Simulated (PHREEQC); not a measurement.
Predominance of Ag at 10 °C: total Ag 5e-06 mol/kgw, in an inert sodium salt; pH is set by adding NaOH or an inert acid, and the ionic strength runs from 0.010 to 0.13 mol/kgw over the map. No CO2 enters from the air. The second axis is pe, inside the stability field of water, with full redox equilibrium. The run lets Ag2O, AgMetal precipitate or redissolve, and no other solid.  Each point names the form that holds most of the Ag.

Model: ion-association model, wateq4f.dat, run in PHREEQC.

Problem. Which form predominates at each of these points? (1) pH 5, pe -1 (Eh -0.06 V); (2) pH 5, pe 13 (Eh 0.73 V); (3) pH 12, pe -6 (Eh -0.34 V); (4) pH 2, pe 11 (Eh 0.62 V).

Solution. (1) AgMetal (solid); (2) Ag+; (3) AgMetal (solid); (4) Ag+.

Phases and species missing from the database can't appear, and slow reactions may keep a real system off this map. At this temperature some constants are extrapolated from 25 °C, and those without enthalpy data are left unchanged.
